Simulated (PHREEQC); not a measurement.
Solution A (0.025 mol K2CO3, 3.1e-05 mol KNO3 and 0.26 mol KH2PO4 per kg of water) is mixed with solution B (0.0047 mol/kgw HF, 0.00058 mol/kgw NiCl2 and 0.2 mol/kgw KCl) at 20 °C; shares are by mass of water, 1 kg in all. Oxygen is held at 0.21 atm. The system is closed to CO2. The run lets Ni(OH)2, NiCO3, Ni3(PO4)2 precipitate or redissolve, and no other solid.

Computed with PHREEQC (ion-association model, wateq4f.dat).

```csv
share of solution B,pH,Ni3(PO4)2 (mol),F- (mol/kgw),H2PO4- (mol/kgw),Ni+2 (mol/kgw)
0,5.97,0,0,0.219,0
0.1,5.97,0,0.000469,0.198,3.21e-5
0.2,5.97,1.23e-6,…,0.176,6.46e-5
0.3,5.97,1.87e-5,0.00141,0.155,7.09e-5
0.4,5.96,3.52e-5,0.00188,…,7.95e-5
0.5,5.95,5.02e-5,…,…,9.23e-5
0.6,5.92,6.19e-5,…,0.0903,0.000113
0.7,5.88,6.55e-5,0.00328,0.0687,…
0.8,…,3.86e-5,0.00375,0.0471,0.000273
0.9,5.16,0,0.00419,0.0254,0.000431
1,2.81,0,0.00190,0,0.000476
```

Question: Some entries are withheld; supply them.

Answer: 
- 0.2, F- (mol/kgw): 0.000939
- 0.4, H2PO4- (mol/kgw): 0.133
- 0.5, F- (mol/kgw): 0.00235
- 0.5, H2PO4- (mol/kgw): 0.112
- 0.6, F- (mol/kgw): 0.00282
- 0.7, Ni+2 (mol/kgw): 0.000155
- 0.8, pH: 5.77

H3PO4, which wateq4f.dat lacks, is added to it with the constant of phreeqc.dat. The database has no phosphate complexes of Ni. The database's nickel carbonate constants are estimates that later reviews lower a good deal.
